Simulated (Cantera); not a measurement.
Input (Python, Cantera) and output of one run.

```python
import numpy as np
import cantera as ct

gas_names = """
    N2O N
""".split()
cond_names = """
    NbO(s) NbO(L) Nb2O5(s) Nb2O5(L)
""".split()


# ... load() reads the species with a 1 bar reference pressure and builds the phases ...
species = {s.name: s for s in load("nasa_gas.yaml", gas_names) + load("nasa_condensed.yaml", cond_names)}
# Each term lists the table entries of one substance; the one whose range holds T is used.
reactions = {
    '3 N2O(g) + 2 NbO = Nb2O5 + 6 N(g)':
        [(-3, ['N2O']), (-2, ['NbO(s)', 'NbO(L)']), (1, ['Nb2O5(s)', 'Nb2O5(L)']), (6, ['N'])],
}


def pick(names, T):
    return next(species[n] for n in names if species[n].thermo.min_temp <= T <= species[n].thermo.max_temp)


results = []
for label, terms in reactions.items():
    print(label)
    print("     T/K   dH/kJ  dS/(J/K)   dG/kJ   log10 K")
    for T in [1475, 1525, 1575, 1625, 1675, 1725, 1775, 1825]:
        used = [(nu, pick(names, T)) for nu, names in terms]
        dH = sum(nu * s.thermo.h(T) for nu, s in used) / 1e6
        dS = sum(nu * s.thermo.s(T) for nu, s in used) / 1e3
        dG = dH - T * dS / 1e3
        logK = -dG * 1e6 / (ct.gas_constant * T * np.log(10))
        results.append((label, T, dH, dS, dG, logK, [s.name for _, s in used]))
        print(f"{T:8g} {dH:8.1f} {dS:8.1f} {dG:8.1f} {logK:8.2f}")
```

It prints:

```
3 N2O(g) + 2 NbO = Nb2O5 + 6 N(g)
     T/K   dH/kJ  dS/(J/K)   dG/kJ   log10 K
    1475   1573.9    371.5   1025.8   -36.33
    1525   1574.7    372.1   1007.2   -34.50
    1575   1575.5    372.6    988.6   -32.79
    1625   1576.2    373.1    970.0   -31.18
    1675   1576.9    373.5    951.3   -29.67
    1725   1577.4    373.8    932.6   -28.24
    1775   1577.9    374.1    913.9   -26.89
    1825   1685.0    434.0    892.9   -25.55
```

Source: NASA polynomial tables (part measured, part estimated), evaluated in Cantera. NbO: taken at fixed stoichiometry. Condensed species are held in their standard states even where they would react or evaporate.
